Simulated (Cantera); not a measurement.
Stirred combustor or abatement burner

A perfectly stirred reactor is fed with C2H6 : O2 : N2 = 1 : 2.19 : 13.8 (molar parts), equivalence ratio 1.6, at 100000 Pa; it is adiabatic with a 450 K inlet, and is followed from long to short residence time, starting on the burning branch (τ in s: 0.029, 0.01, 0.0036, 0.0013, 0.00046, 0.00016, 5.8e-05, 2.1e-05, 7.4e-06).

Cantera simulation using GRI-Mech 3.0 (53 species, 325 reactions); the numbers are that mechanism's predictions, not measurements.

| τ (s) | T (K) | x C2H6 | x O2 | x NO | x CO2 | x C2H | x CH4 |
|---|---|---|---|---|---|---|---|
| 0.029 | 1591 | 0.000120 | 0.00270 | 1.19e-6 | 0.0339 | 7.38e-8 | 0.00320 |
| 0.010 | 1554 | 0.000289 | 0.00566 | 8.56e-7 | 0.0294 | 7.52e-8 | 0.00365 |
| 0.0036 | 450 | 0.0589 | 0.129 | <1e-12 | <1e-12 | <1e-12 | <1e-12 |
| 0.0013 | 450 | 0.0589 | 0.129 | <1e-12 | <1e-12 | <1e-12 | <1e-12 |
| 0.00046 | 450 | 0.0589 | 0.129 | <1e-12 | <1e-12 | <1e-12 | <1e-12 |
| 0.00016 | 450 | 0.0589 | 0.129 | <1e-12 | <1e-12 | <1e-12 | <1e-12 |
| 5.8e-5 | 450 | 0.0589 | 0.129 | <1e-12 | <1e-12 | <1e-12 | <1e-12 |
| 2.1e-5 | 450 | 0.0589 | 0.129 | <1e-12 | <1e-12 | <1e-12 | <1e-12 |
| 7.4e-6 | 450 | 0.0589 | 0.129 | <1e-12 | <1e-12 | <1e-12 | <1e-12 |
x: mole fraction; the columns are a selection and need not sum to one.
